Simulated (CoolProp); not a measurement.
Vapour-liquid equilibrium of R134a (1) + CF3OCH3 (HFE-143m) (2) at 0.922 MPa; x and y are mole fractions of (1).

Model: multi-fluid Helmholtz-energy mixture model, Tillner-Roth 1994 and Akasaka 2012; pair parameters Bell 2016, in CoolProp.

Problem. Give the bubble temperature and the first vapour's composition at x = 0.05, 0.15, 0.55. Is there an azeotrope?

Solution. x = 0.05: 314.9 K, y = 0.058; x = 0.15: 314.1 K, y = 0.170; x = 0.55: 311.5 K, y = 0.578. No azeotrope shows between x = 0.05 and 0.95.

The pair parameters rest on a limited set of measurements; away from them the model extrapolates.
